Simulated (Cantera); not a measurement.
Ignition delay

Mixture: 9.72 % C2H4, 13.9 % O2, 76.4 % N2, equivalence ratio 2.1, at 1.00 bar, adiabatic and at constant pressure. Ignition delay is the time to a rise of 400 K.

Cantera simulation using GRI-Mech 3.0 (53 species, 325 reactions); the numbers are that mechanism's predictions, not measurements. GRI-Mech 3.0 was tuned for natural gas; its chemistry of ethylene as a main component is partial and can be far from experiment. Where the delays flatten at high temperature, the 400 K rule measures the pace of heat release, not the induction time.

```
T0 (K)  delay (ms)
------  ----------
1300         0.119
1350        0.0767
1400        0.0550
1450        0.0421
1500        0.0336
1550        0.0276
```

| Property | Result |
|---|---|
| apparent activation energy between 1450 and 1550 K | 78 kJ/mol |
